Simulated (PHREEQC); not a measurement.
0.098 mol of Pyrite (FeS2) reacts with 1 kg of water holding 0.00012 mol/kgw NaHCO3 at 25 °C by the database's rate law, with log area 0.7 (m² per mol), exponents 0.67, 0.5 (O2) and -0.11 (H+). Oxygen is held at 0.21 atm. The system is closed to CO2. No other solid was allowed to form.

The numbers come from PHREEQC with the ion-association model, phreeqc.dat.

**Question.** Predict pH, dissolved Fe (mol/kgw) at time (s) = 754, 4750, 11900, 119000, 300000.

**Answer.** 
| time (s) | pH | dissolved Fe (mol/kgw) |
|---|---|---|
| 754 | 7.98 | 2.97e-7 |
| 4750 | 7.54 | 1.76e-6 |
| 11900 | 7.18 | 4.13e-6 |
| 119000 | 5.74 | 3.20e-5 |
| 300000 | 4.23 | 6.34e-5 |

Along this series the solution becomes supersaturated in solids that the run did not let form, among them Hematite.
